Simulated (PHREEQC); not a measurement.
Part of a PHREEQC output (ion-association model, phreeqc.dat) (species under 1e-09 mol/kgw left out):

```
Initial solution 1.

-----------------------------Solution composition------------------------------

	Elements           Molality       Moles

	B                 9.570e-04   9.570e-04
	Cl                6.400e-02   6.400e-02
	Cu(2)             3.200e-02   3.200e-02
	S(6)              1.800e-03   1.800e-03

----------------------------Description of solution----------------------------

                                       pH  =   2.540      Charge balance
                                       pe  =   4.000
    Specific Conductance (µS/cm,  25°C)  = 7329
                        Density (g/cm³)  =   1.00112
                               Volume (L)  =   1.00341
                        Activity of water  =   0.998
                 Ionic strength (mol/kgw)  =   9.390e-02
                       Mass of water (kg)  =   1.000e+00
                 Total alkalinity (eq/kg)  =  -3.600e-03
                       Temperature (°C)  =  25.00
                  Electrical balance (eq)  =   5.159e-15
 Percent error, 100*(Cat-|An|)/(Cat+|An|)  =   0.00
                               Iterations  =   9
                                  Total H  = 1.110189e+02
                                  Total O  = 5.551629e+01

----------------------------Distribution of species----------------------------

                                               Log       Log       Log    mole V
   Species          Molality    Activity  Molality  Activity     Gamma  cm³/mol

   H+              3.480e-03   2.881e-03    -2.458    -2.540    -0.082      0.00
   H2O             5.551e+01   9.983e-01     1.744    -0.001     0.000     18.07
B             9.570e-04
   H3BO3           9.570e-04   9.779e-04    -3.019    -3.010     0.009     39.23
Cl            6.400e-02
   Cl-             6.195e-02   4.777e-02    -1.208    -1.321    -0.113     18.33
   CuCl+           1.977e-03   1.530e-03    -2.704    -2.815    -0.111      0.93
   CuCl2           3.840e-05   3.924e-05    -4.416    -4.406     0.009     31.02
   CuCl3-          8.596e-09   6.651e-09    -8.066    -8.177    -0.111     (0)
Cu(2)         3.200e-02
   Cu+2            2.919e-02   1.190e-02    -1.535    -1.925    -0.390    -25.97
   CuCl+           1.977e-03   1.530e-03    -2.704    -2.815    -0.111      0.93
   CuSO4           7.980e-04   8.154e-04    -3.098    -3.089     0.009     13.09
   CuCl2           3.840e-05   3.924e-05    -4.416    -4.406     0.009     31.02
   CuOH+           5.327e-08   4.122e-08    -7.273    -7.385    -0.111     (0)
   CuCl3-          8.596e-09   6.651e-09    -8.066    -8.177    -0.111     (0)
   Cu2(OH)2+2      1.960e-09   7.434e-10    -8.708    -9.129    -0.421     (0)
S(6)          1.800e-03
   SO4-2           8.822e-04   3.357e-04    -3.054    -3.474    -0.420     15.55
   CuSO4           7.980e-04   8.154e-04    -3.098    -3.089     0.009     13.09
   HSO4-           1.198e-04   9.404e-05    -3.921    -4.027    -0.105     40.53

------------------------------Saturation indices-------------------------------

  Phase               SI** log IAP   log K(298 K,   1 atm)

  H2(g)           -13.13    -16.23   -3.10  H2
  H2O(g)           -1.50     -0.00    1.50  H2O
  O2(g)           -57.03    -59.92   -2.89  O2

**For a gas, SI = log10(fugacity). Fugacity = pressure * phi / 1 atm.
  For ideal gases, phi = 1.
```

Q: What share of the S does its main species hold, and what mean charge does dissolved S carry?

A: SO4-2 holds 49 % of the S; over all its species the charge per S is -1.05.

Precipitation was switched off in this run. Species that the database lacks are ignored. Rows of some solids may be left out of the saturation table. The pe isn't typed and stays at its default of 4, so the indices of metals, sulfur and redox gases mean little.
